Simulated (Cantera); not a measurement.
A perfectly stirred reactor is fed with 5.99 % C2H4, 16.2 % O2, 77.8 % N2, equivalence ratio 1.1, at 8250 Torr; it is adiabatic with a 575 K inlet, and is followed from long to short residence time, starting on the burning branch (τ in s: 0.038, 0.019, 0.0093, 0.0046, 0.0023, 0.0011, 0.00055, 0.00027, 0.00013, 6.6e-05, 3.2e-05, 1.6e-05).

Detailed kinetics in Cantera: GRI-Mech 3.0 (53 species, 325 reactions). GRI-Mech 3.0 was tuned for natural gas; its chemistry of ethylene as a main component is partial and can be far from experiment.

### Question
Predict: blow-out, bracketed by the residence times tried; x(C2H4) at τ = 38.0 ms; x(O2) at τ = 38.0 ms; x(H2) at τ = 38.0 ms; x(C2H2) at τ = 38.0 ms; x(O) at τ = 38.0 ms; x(C2H4) at τ = 0.550 ms; x(O2) at τ = 0.550 ms; x(H2) at τ = 0.550 ms; x(C2H2) at τ = 0.550 ms; x(O) at τ = 0.550 ms.

### Answer
```
Quantity                                                                           Value
------------------------------------------------  --------------------------------------
blow-out, bracketed by the residence times tried  burning at 16.0 µs, the shortest tried
x(C2H4) at τ = 38.0 ms                                                           8.43e-7
x(O2) at τ = 38.0 ms                                                            0.000369
x(H2) at τ = 38.0 ms                                                             0.00661
x(C2H2) at τ = 38.0 ms                                                           6.25e-6
x(O) at τ = 38.0 ms                                                              4.63e-5
x(C2H4) at τ = 0.550 ms                                                          2.25e-5
x(O2) at τ = 0.550 ms                                                            0.00311
x(H2) at τ = 0.550 ms                                                            0.00776
x(C2H2) at τ = 0.550 ms                                                          5.56e-5
x(O) at τ = 0.550 ms                                                            0.000367
```
